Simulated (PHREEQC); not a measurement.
PHREEQC input (ion-association model, phreeqc.dat):

```
SOLUTION 1
  temp 50
  units mol/kgw
  pH 7 charge
  Cl 0.15
  K 0.15
END
```

Output (species under 1e-12 mol/kgw left out):

```
Initial solution 1.

-----------------------------Solution composition------------------------------

	Elements           Molality       Moles

	Cl                1.500e-01   1.500e-01
	K                 1.500e-01   1.500e-01

----------------------------Description of solution----------------------------

                                       pH  =   6.609      Charge balance
                                       pe  =   4.000
    Specific Conductance (µS/cm,  50°C)  = 29315
                        Density (g/cm³)  =   0.99487
                               Volume (L)  =   1.01640
                        Activity of water  =   0.995
                 Ionic strength (mol/kgw)  =   1.500e-01
                       Mass of water (kg)  =   1.000e+00
                 Total alkalinity (eq/kg)  =  -4.140e-18
                       Temperature (°C)  =  50.00
                  Electrical balance (eq)  =   3.049e-13
 Percent error, 100*(Cat-|An|)/(Cat+|An|)  =   0.00
                               Iterations  =   4
                                  Total H  = 1.110124e+02
                                  Total O  = 5.550622e+01

----------------------------Distribution of species----------------------------

                                               Log       Log       Log    mole V
   Species          Molality    Activity  Molality  Activity     Gamma  cm³/mol

   H+              3.071e-07   2.463e-07    -6.513    -6.609    -0.096      0.00
   OH-             3.071e-07   2.211e-07    -6.513    -6.655    -0.143     -3.21
   H2O             5.551e+01   9.949e-01     1.744    -0.002     0.000     18.23
Cl            1.500e-01
   Cl-             1.500e-01   1.090e-01    -0.824    -0.962    -0.139     18.64
K             1.500e-01
   K+              1.500e-01   1.086e-01    -0.824    -0.964    -0.140      9.91

------------------------------Saturation indices-------------------------------

  Phase               SI** log IAP   log K(323 K,   1 atm)

  H2(g)           -21.33    -24.47   -3.14  H2
  H2O(g)           -0.92     -0.00    0.92  H2O
  O2(g)           -32.98    -36.01   -3.03  O2
  Sylvite          -2.94     -1.93    1.02  KCl

**For a gas, SI = log10(fugacity). Fugacity = pressure * phi / 1 atm.
  For ideal gases, phi = 1.
```

This is a speciation only: nothing precipitates in the calculation. Complexes and solids missing from the database can't appear. Away from 25 °C the constants follow the database's enthalpies or fits; those with neither stay at their 25 °C values. Rows of some solids may be left out of the saturation table. The pe isn't typed and stays at its default of 4, so the indices of metals, sulfur and redox gases mean little. Solids whose constants lack an enthalpy keep their 25 °C log K in the table.
